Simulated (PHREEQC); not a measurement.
PHREEQC input (ion-association model, wateq4f.dat):

```
SOLUTION 1
  temp 20
  units mol/kgw
  pH 7 charge
  Br 0.54
  Cl 0.18059
  Na 0.18
  K 0.00059
END
```

Output (species under 1e-12 mol/kgw left out):

```
Initial solution 1.

-----------------------------Solution composition------------------------------

	Elements           Molality       Moles

	Br                5.400e-01   5.400e-01
	Cl                1.806e-01   1.806e-01
	K                 5.900e-04   5.900e-04
	Na                1.800e-01   1.800e-01

----------------------------Description of solution----------------------------

                                       pH  =   0.390      Charge balance
                                       pe  =   4.000
                        Activity of water  =   0.975
                 Ionic strength (mol/kgw)  =   7.206e-01
                       Mass of water (kg)  =   1.000e+00
                 Total alkalinity (eq/kg)  =  -5.400e-01
                       Temperature (°C)  =  20.00
                  Electrical balance (eq)  =   2.734e-14
 Percent error, 100*(Cat-|An|)/(Cat+|An|)  =   0.00
                               Iterations  =  10
                                  Total H  = 1.115524e+02
                                  Total O  = 5.550622e+01

----------------------------Distribution of species----------------------------

                                               Log       Log       Log    mole V
   Species          Molality    Activity  Molality  Activity     Gamma  cm³/mol

   H+              5.400e-01   4.072e-01    -0.268    -0.390    -0.123      0.00
   H2O             5.551e+01   9.755e-01     1.744    -0.011     0.000     18.05
Br            5.400e-01
   Br-             5.400e-01   4.069e-01    -0.268    -0.390    -0.123     (0)
Cl            1.806e-01
   Cl-             1.806e-01   1.122e-01    -0.743    -0.950    -0.207     (0)
H(0)          2.093e-12
   H2              1.046e-12   1.235e-12   -11.980   -11.908     0.072     (0)
K             5.900e-04
   K+              5.900e-04   3.665e-04    -3.229    -3.436    -0.207     (0)
Na            1.800e-01
   Na+             1.800e-01   1.277e-01    -0.745    -0.894    -0.149     (0)

------------------------------Saturation indices-------------------------------

  Phase               SI** log IAP   log K(293 K,   1 atm)

  H2(g)            -8.78    -11.91   -3.13  H2
  H2O(g)           -1.65     -0.01    1.64  H2O
  Halite           -3.41     -1.84    1.57  NaCl
  O2(g)           -67.37    -70.23   -2.85  O2

**For a gas, SI = log10(fugacity). Fugacity = pressure * phi / 1 atm.
  For ideal gases, phi = 1.
```

Precipitation was switched off in this run. The ionic strength is past about 0.7 mol/kgw, beyond the range of this activity model, so the values are rough. Rows of some solids may be left out of the saturation table. The pe isn't typed and stays at its default of 4, so the indices of metals, sulfur and redox gases mean little.
